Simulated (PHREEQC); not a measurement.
Part of a PHREEQC output (ion-association model, wateq4f.dat) (species under 1e-09 mol/kgw left out):

```
Initial solution 1.

-----------------------------Solution composition------------------------------

	Elements           Molality       Moles

	Cl                3.290e-01   3.290e-01
	F                 1.600e-01   1.600e-01
	K                 2.500e-01   2.500e-01
	Na                7.900e-02   7.900e-02

----------------------------Description of solution----------------------------

                                       pH  =   1.977      Charge balance
                                       pe  =   4.000
                        Activity of water  =   0.986
                 Ionic strength (mol/kgw)  =   3.424e-01
                       Mass of water (kg)  =   1.000e+00
                 Total alkalinity (eq/kg)  =  -1.600e-01
                       Temperature (°C)  =  25.00
                  Electrical balance (eq)  =  -1.334e-13
 Percent error, 100*(Cat-|An|)/(Cat+|An|)  =  -0.00
                               Iterations  =   8
                                  Total H  = 1.111724e+02
                                  Total O  = 5.550622e+01

----------------------------Distribution of species----------------------------

                                               Log       Log       Log    mole V
   Species          Molality    Activity  Molality  Activity     Gamma  cm³/mol

   H+              1.357e-02   1.055e-02    -1.867    -1.977    -0.109      0.00
   H2O             5.551e+01   9.863e-01     1.744    -0.006     0.000     18.07
Cl            3.290e-01
   Cl-             3.290e-01   2.208e-01    -0.483    -0.656    -0.173     (0)
F             1.600e-01
   HF              9.345e-02   1.011e-01    -1.029    -0.995     0.034     (0)
   H2F2            2.462e-02   2.664e-02    -1.609    -1.574     0.034     (0)
   F-              9.637e-03   6.391e-03    -2.016    -2.194    -0.178     (0)
   HF2-            3.739e-03   2.479e-03    -2.427    -2.606    -0.178     (0)
   NaF             1.927e-04   2.085e-04    -3.715    -3.681     0.034     (0)
K             2.500e-01
   K+              2.500e-01   1.678e-01    -0.602    -0.775    -0.173     (0)
Na            7.900e-02
   Na+             7.881e-02   5.669e-02    -1.103    -1.246    -0.143     (0)
   NaF             1.927e-04   2.085e-04    -3.715    -3.681     0.034     (0)

------------------------------Saturation indices-------------------------------

  Phase               SI** log IAP   log K(298 K,   1 atm)

  H2(g)           -11.95    -15.10   -3.15  H2
  H2O(g)           -1.52     -0.01    1.51  H2O
  Halite           -3.48     -1.90    1.58  NaCl
  O2(g)           -59.29    -62.18   -2.89  O2

**For a gas, SI = log10(fugacity). Fugacity = pressure * phi / 1 atm.
  For ideal gases, phi = 1.
```

Task: What share of the F does its main species hold, and what mean charge does dissolved F carry?

Result: HF holds 58 % of the F; over all its species the charge per F is -0.08.

Precipitation was switched off in this run. Complexes and solids missing from the database can't appear. wateq4f.dat counts part of the HF as a dimer, H2F2, which phreeqc.dat doesn't know; its constant is uncertain. Rows of some solids may be left out of the saturation table. The pe isn't typed and stays at its default of 4, so the indices of metals, sulfur and redox gases mean little.
